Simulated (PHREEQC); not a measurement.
PHREEQC input (ion-association model, phreeqc.dat):

```
SOLUTION 1
  temp 25
  units mol/kgw
  pH 7 charge
  F 0.29024
  N(-3) 0.00012
END
```

Output:

```
Initial solution 1.

-----------------------------Solution composition------------------------------

	Elements           Molality       Moles

	F                 2.902e-01   2.902e-01
	N(-3)             1.200e-04   1.200e-04

----------------------------Description of solution----------------------------

                                       pH  =   1.727      Charge balance
                                       pe  =   4.000
    Specific Conductance (µS/cm,  25°C)  = 7245
                        Density (g/cm³)  =   0.99939
                               Volume (L)  =   1.00642
                        Activity of water  =   0.995
                 Ionic strength (mol/kgw)  =   2.127e-02
                       Mass of water (kg)  =   1.000e+00
                 Total alkalinity (eq/kg)  =  -2.901e-01
                       Temperature (°C)  =  25.00
                  Electrical balance (eq)  =  -3.653e-13
 Percent error, 100*(Cat-|An|)/(Cat+|An|)  =  -0.00
                               Iterations  =   9
                                  Total H  = 1.113030e+02
                                  Total O  = 5.550622e+01

----------------------------Distribution of species----------------------------

                                               Log       Log       Log    mole V
   Species          Molality    Activity  Molality  Activity     Gamma  cm³/mol

   H+              2.115e-02   1.877e-02    -1.675    -1.727    -0.052      0.00
   OH-             6.213e-13   5.365e-13   -12.207   -12.270    -0.064     -3.98
   H2O             5.551e+01   9.949e-01     1.744    -0.002     0.000     18.07
F             2.902e-01
   HF              2.584e-01   2.596e-01    -0.588    -0.586     0.002     12.50
   F-              1.068e-02   9.225e-03    -1.971    -2.035    -0.064     -1.21
   HF2-            1.059e-02   9.190e-03    -1.975    -2.037    -0.062     22.17
H(0)          4.963e-15
   H2              2.481e-15   2.494e-15   -14.605   -14.603     0.002     28.61
N(-3)         1.200e-04
   NH4+            1.200e-04   1.030e-04    -3.921    -3.987    -0.066     18.06
   NH3             3.112e-12   3.127e-12   -11.507   -11.505     0.002     24.42
O(0)          0.000e+00
   O2              0.000e+00   0.000e+00   -63.180   -63.178     0.002     30.40

------------------------------Saturation indices-------------------------------

  Phase               SI** log IAP   log K(298 K,   1 atm)

  H2(g)           -11.50    -14.60   -3.10  H2
  H2O(g)           -1.51     -0.00    1.50  H2O
  NH3(g)          -13.30    -11.50    1.80  NH3
  O2(g)           -60.29    -63.18   -2.89  O2

**For a gas, SI = log10(fugacity). Fugacity = pressure * phi / 1 atm.
  For ideal gases, phi = 1.
```

Precipitation was switched off in this run. Species that the database lacks are ignored. Rows of some solids may be left out of the saturation table. The pe isn't typed and stays at its default of 4, so the indices of metals, sulfur and redox gases mean little. The printed conductance leaves out ions that have no diffusion coefficient in the database.
